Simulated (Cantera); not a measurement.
Cantera with NASA thermochemical tables; ideal gases at 1 bar, condensed phases pure. Values are per mole of reaction as written; species without (g) are pure solids or liquids, kept so even where they would boil at 1 bar. ZrN: taken at fixed stoichiometry.

3 Zr + 3 NO₂(g) = 3 ZrN + 2 O₃(g), with ΔH° = -914.7 kJ and ΔS° = -242.2 J/K at 300 K.

Problem. How far is the shortcut ΔG° ≈ ΔH°(300 K) − T·ΔS°(300 K) from the full temperature-dependent value at 673, 773, 873, 973, 1073, 1173, 1273, 1373 K?

Solution. 
```json
[
 {"T (K)": "673", "shortcut (kJ)": "-751.7", "full (kJ)": "-755.2", "difference (kJ)": "3.5", "difference in log10 K": "-0.27", "condensed phases": "Zr(α), ZrN(s)"},
 {"T (K)": "773", "shortcut (kJ)": "-727.4", "full (kJ)": "-733.0", "difference (kJ)": "5.5", "difference in log10 K": "-0.37", "condensed phases": "Zr(α), ZrN(s)"},
 {"T (K)": "873", "shortcut (kJ)": "-703.2", "full (kJ)": "-711.1", "difference (kJ)": "7.9", "difference in log10 K": "-0.47", "condensed phases": "Zr(α), ZrN(s)"},
 {"T (K)": "973", "shortcut (kJ)": "-679.0", "full (kJ)": "-689.4", "difference (kJ)": "10.4", "difference in log10 K": "-0.56", "condensed phases": "Zr(α), ZrN(s)"},
 {"T (K)": "1073", "shortcut (kJ)": "-654.8", "full (kJ)": "-667.9", "difference (kJ)": "13.1", "difference in log10 K": "-0.64", "condensed phases": "Zr(α), ZrN(s)"},
 {"T (K)": "1173", "shortcut (kJ)": "-630.5", "full (kJ)": "-646.1", "difference (kJ)": "15.6", "difference in log10 K": "-0.69", "condensed phases": "Zr(β), ZrN(s)"},
 {"T (K)": "1273", "shortcut (kJ)": "-606.3", "full (kJ)": "-623.9", "difference (kJ)": "17.6", "difference in log10 K": "-0.72", "condensed phases": "Zr(β), ZrN(s)"},
 {"T (K)": "1373", "shortcut (kJ)": "-582.1", "full (kJ)": "-601.9", "difference (kJ)": "19.8", "difference in log10 K": "-0.75", "condensed phases": "Zr(β), ZrN(s)"}
]
```
The shortcut ignores heat capacities and the phase changes listed.
